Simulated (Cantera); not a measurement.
An isothermal, constant-pressure homogeneous reactor starts with C2H6 : O2 : N2 = 0.0026 : 0.012 : 1 (molar parts), equivalence ratio 0.76, at 1275 K and 8.00 bar.

Model: GRI-Mech 3.0 (53 species, 325 reactions), integrated in Cantera.

x: mole fraction; the columns are a selection and need not sum to one.

| t (s) | x C2H6 | x O2 | x HO2 | x CO2 | x C2H2 | x CH4 | x NO |
|---|---|---|---|---|---|---|---|
| 6.00e-6 | 0.00256 | 0.0118 | 2.79e-9 | <1e-12 | <1e-12 | ___ | <1e-12 |
| 4.80e-5 | 0.00256 | 0.0118 | 6.50e-7 | 4.90e-10 | 2.08e-11 | ___ | <1e-12 |
| 0.000383 | 0.00116 | 0.0111 | 3.30e-5 | 7.35e-6 | 1.17e-5 | ___ | 1.26e-10 |
| 0.00306 | 1.08e-12 | 0.00407 | 5.01e-6 | 0.00270 | <1e-12 | ___ | 4.68e-8 |
| 0.0245 | <1e-12 | 0.00294 | 8.41e-7 | 0.00495 | <1e-12 | <1e-12 | 8.76e-8 |
| 0.196 | <1e-12 | 0.00285 | 3.59e-9 | 0.00512 | <1e-12 | <1e-12 | 1.05e-7 |
| 1.57 | <1e-12 | 0.00285 | 5.47e-10 | 0.00512 | <1e-12 | <1e-12 | 1.07e-7 |
| 12.5 | <1e-12 | 0.00285 | 5.46e-10 | 0.00512 | <1e-12 | <1e-12 | 1.08e-7 |
| 100 | <1e-12 | 0.00285 | 5.46e-10 | 0.00512 | <1e-12 | <1e-12 | 1.09e-7 |

Q: What belongs in the gaps?

A: 
- 6.00e-6, x CH4: 5.34e-9
- 4.80e-5, x CH4: 3.14e-7
- 0.000383, x CH4: 5.03e-5
- 0.00306, x CH4: 1.24e-7
